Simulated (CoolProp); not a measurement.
Properties of CF3OCH3 (HFE-143m) at several states (Tc = 104.8 °C, pc = 3.645 MPa, ω = 0.289).

Computed with CoolProp (reference Helmholtz-energy equation of state, Akasaka 2012).

| T (°C) | p (MPa) | phase | Z | speed of sound (m/s) | Joule-Thomson coefficient (K/MPa) | expansivity (1/kK) |
|---|---|---|---|---|---|---|
| -12.25 | 0.284 | liquid | ___ | ___ | ___ | ___ |
| 46.95 | 0.0118 | gas | 0.9978 | ___ | 18.78 | 3.149 |
| -7.15 | 0.0165 | gas | 0.9939 | ___ | ___ | 3.851 |
| 50.55 | 0.757 | gas | 0.8507 | 150.7 | 20.11 | ___ |

### Question
What belongs in the gaps?

### Answer

- -12.25, Z: 0.01086
- -12.25, speed of sound (m/s): 661.9
- -12.25, Joule-Thomson coefficient (K/MPa): -0.2358
- -12.25, expansivity (1/kK): 2.345
- 46.95, speed of sound (m/s): 170.4
- -7.15, speed of sound (m/s): 155.8
- -7.15, Joule-Thomson coefficient (K/MPa): 37.88
- 50.55, expansivity (1/kK): 5.386
